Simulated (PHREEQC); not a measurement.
PHREEQC input (ion-association model, phreeqc.dat):

```
SOLUTION 1
  temp 80
  units mmol/kgw
  pH 7 charge
END
USE solution 1
INCREMENTAL_REACTIONS true
KINETICS 1
  Quartz
    -formula SiO2
    -m0 0.031
    -parms 1.1 1
  -steps 62500 62500 62500 62500 62500 62500 62500 62500 62500 62500 62500 62500 62500 62500 62500 62500
  -cvode true
EQUILIBRIUM_PHASES 1
  O2(g) -0.68 10
SELECTED_OUTPUT 1
  -reset false
  -pH true
  -pe true
  -ionic_strength true
  -water true
  -kinetic_reactants Quartz
  -totals Si
  -molalities H+ H4SiO4 OH- O2 H3SiO4- H2SiO4-2
  -saturation_indices Quartz SiO2(a)
PRINT
  -reset false
END
```

Selected output (columns that matter, 16 of 16 rows; time (s) added in front):

```
time (s)	pH	mu	Si	m_H+	m_H4SiO4	m_OH-	si_Quartz	si_SiO2(a)	dk_Quartz
62500	6.2944	5.082e-07	1.2355e-08	5.082e-07	1.2341e-08	5.0819e-07	-4.612	-5.5787	-1.2355e-08
125000	6.2944	5.0821e-07	2.471e-08	5.0821e-07	2.4682e-08	5.0818e-07	-4.311	-5.2777	-1.2355e-08
187500	6.2944	5.0821e-07	3.7065e-08	5.0821e-07	3.7022e-08	5.0817e-07	-4.1349	-5.1016	-1.2355e-08
250000	6.2943	5.0822e-07	4.9419e-08	5.0822e-07	4.9362e-08	5.0816e-07	-4.01	-4.9767	-1.2354e-08
312500	6.2943	5.0823e-07	6.1773e-08	5.0823e-07	6.1702e-08	5.0816e-07	-3.9131	-4.8798	-1.2354e-08
375000	6.2943	5.0824e-07	7.4127e-08	5.0824e-07	7.4041e-08	5.0815e-07	-3.8339	-4.8006	-1.2354e-08
437500	6.2943	5.0824e-07	8.648e-08	5.0824e-07	8.6381e-08	5.0814e-07	-3.7669	-4.7336	-1.2353e-08
500000	6.2943	5.0825e-07	9.8833e-08	5.0825e-07	9.8719e-08	5.0814e-07	-3.709	-4.6757	-1.2353e-08
562500	6.2943	5.0826e-07	1.1119e-07	5.0826e-07	1.1106e-07	5.0813e-07	-3.6578	-4.6245	-1.2353e-08
625000	6.2943	5.0826e-07	1.2354e-07	5.0826e-07	1.234e-07	5.0812e-07	-3.6121	-4.5788	-1.2352e-08
687500	6.2943	5.0827e-07	1.3589e-07	5.0827e-07	1.3573e-07	5.0811e-07	-3.5707	-4.5374	-1.2352e-08
750000	6.2943	5.0828e-07	1.4824e-07	5.0828e-07	1.4807e-07	5.0811e-07	-3.5329	-4.4996	-1.2352e-08
812500	6.2943	5.0829e-07	1.6059e-07	5.0829e-07	1.6041e-07	5.081e-07	-3.4981	-4.4648	-1.2352e-08
875000	6.2943	5.0829e-07	1.7295e-07	5.0829e-07	1.7275e-07	5.0809e-07	-3.4659	-4.4326	-1.2351e-08
937500	6.2943	5.083e-07	1.853e-07	5.083e-07	1.8508e-07	5.0809e-07	-3.436	-4.4027	-1.2351e-08
1e+06	6.2943	5.0831e-07	1.9765e-07	5.0831e-07	1.9742e-07	5.0808e-07	-3.408	-4.3747	-1.2351e-08
```

Complexes and solids missing from the database can't appear. At this temperature some constants are extrapolated from 25 °C, and those without enthalpy data are left unchanged.
